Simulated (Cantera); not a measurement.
Cantera run:

```python
import numpy as np
import cantera as ct

gas_names = """
    O2 F2
""".split()
cond_names = """
    Cu(L) CuF2(L) Cu2O(L)
""".split()


def load(file, names, dense=False):
    # The tables refer to 1 bar. Condensed volumes are neglected.
    table = {s.name: s for s in ct.Species.list_from_file(file)}
    out = []
    for n in names:
        d = dict(table[n].input_data)
        d["thermo"] = dict(d["thermo"], **{"reference-pressure": 1e5})
        if dense:
            d["equation-of-state"] = {"model": "constant-volume", "density": "1e6 g/cm^3"}
        out.append(ct.Species.from_dict(d))
    return out


species = {s.name: s for s in load("nasa_gas.yaml", gas_names) + load("nasa_condensed.yaml", cond_names)}
T = 1850
g = {n: (s.thermo.h(T) - T * s.thermo.s(T)) / (ct.gas_constant * T * np.log(10)) for n, s in species.items()}
valid = cond_names  # the entries whose range holds T


def stable(la, lb):
    # potentials (over RT ln 10) of the two non-metals from log10 p(O2) and log10 p(F2) in bar
    mu = {}
    mu["O"] = (g["O2"] + la) / 2
    mu["F"] = (g["F2"] + lb) / 2
    cost = {}
    for n in valid:
        c = species[n].composition
        cost[n] = (g[n] - sum(c.get(e, 0) * m for e, m in mu.items())) / c["Cu"]
    return min(cost, key=cost.get)


results = []
for lb in [0, -1.4, -2.7, -4.1, -5.5, -6.8, -8.2, -9.5, -10.9, -12.3, -13.6, -15]:
    row = [stable(la, lb) for la in [-22, -21, -20.1, -19.1, -18.2, -17.2, -16.3, -15.3, -14.3, -13.4, -12.4, -11.5, -10.5, -9.6, -8.6, -7.7, -6.7, -5.7, -4.8, -3.8, -2.9, -1.9, -1, 0]]
    results.append(row)
    print(f"{lb:6.1f}  " + " ".join(f"{valid.index(n):x}" for n in row))
print("key: " + ", ".join(f"{i:x} {n}" for i, n in enumerate(valid)))
```

Output:

```
   0.0  1 1 1 1 1 1 1 1 1 1 1 1 1 1 1 1 1 1 1 1 1 1 1 1
  -1.4  1 1 1 1 1 1 1 1 1 1 1 1 1 1 1 1 1 1 1 1 1 1 1 1
  -2.7  1 1 1 1 1 1 1 1 1 1 1 1 1 1 1 1 1 1 1 1 1 1 1 1
  -4.1  1 1 1 1 1 1 1 1 1 1 1 1 1 1 1 1 1 1 1 1 1 1 1 1
  -5.5  1 1 1 1 1 1 1 1 1 1 1 1 1 1 1 1 1 1 1 1 1 1 1 1
  -6.8  1 1 1 1 1 1 1 1 1 1 1 1 1 1 1 1 1 1 1 1 1 1 1 1
  -8.2  1 1 1 1 1 1 1 1 1 1 1 1 1 1 1 1 1 1 1 1 1 1 1 1
  -9.5  0 0 0 0 0 0 0 0 0 0 0 0 0 0 0 0 0 0 0 0 0 2 2 2
 -10.9  0 0 0 0 0 0 0 0 0 0 0 0 0 0 0 0 0 0 0 0 0 2 2 2
 -12.3  0 0 0 0 0 0 0 0 0 0 0 0 0 0 0 0 0 0 0 0 0 2 2 2
 -13.6  0 0 0 0 0 0 0 0 0 0 0 0 0 0 0 0 0 0 0 0 0 2 2 2
 -15.0  0 0 0 0 0 0 0 0 0 0 0 0 0 0 0 0 0 0 0 0 0 2 2 2
key: 0 Cu(L), 1 CuF2(L), 2 Cu2O(L)
```

Standard-state values (1 bar) from the NASA 1993 polynomials, evaluated with Cantera.
